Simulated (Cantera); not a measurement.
A freely propagating, adiabatic, planar premixed flame of C2H6 : O2 : N2 = 1 : 3.5 : 13.2 (molar parts), equivalence ratio 1.0, unburnt at 650 K and 0.987 atm; mixture-averaged transport, grid criteria slope 0.08 and curve 0.16, no radiation.

Model: GRI-Mech 3.0 (53 species, 325 reactions), integrated in Cantera. Burning velocities carry a grid error of a few per cent, more on coarse grids.

Question: How do the results move with these cheaper or finer settings: unity-Lewis-number transport; multicomponent transport; multicomponent+Soret transport; grid criteria slope 0.5, curve 1; grid criteria slope 0.25, curve 0.5; grid criteria slope 0.03, curve 0.06?

Answer: 
```
setting                               laminar burning velocity  thermal thickness  peak x(HCO)  peak x(CH2CO)  grid points
------------------------------------  ------------------------  -----------------  -----------  -------------  -----------
as above                                              163 cm/s           0.280 mm     0.000108        0.00106          148
unity-Lewis-number transport                          116 cm/s           0.330 mm      8.53e-5       0.000720          140
multicomponent transport                              163 cm/s           0.284 mm     0.000108        0.00107          148
multicomponent+Soret transport                        161 cm/s           0.284 mm     0.000108        0.00107          148
grid criteria slope 0.5, curve 1                      189 cm/s           0.311 mm     0.000110        0.00107           42
grid criteria slope 0.25, curve 0.5                   169 cm/s           0.289 mm     0.000109        0.00105           67
grid criteria slope 0.03, curve 0.06                  160 cm/s           0.278 mm     0.000108        0.00106          373
```
The base run took around 17 core-seconds (rough).
Unity Lewis numbers drop preferential diffusion, which matters most where H2 and H carry the flame; Soret adds thermal diffusion.
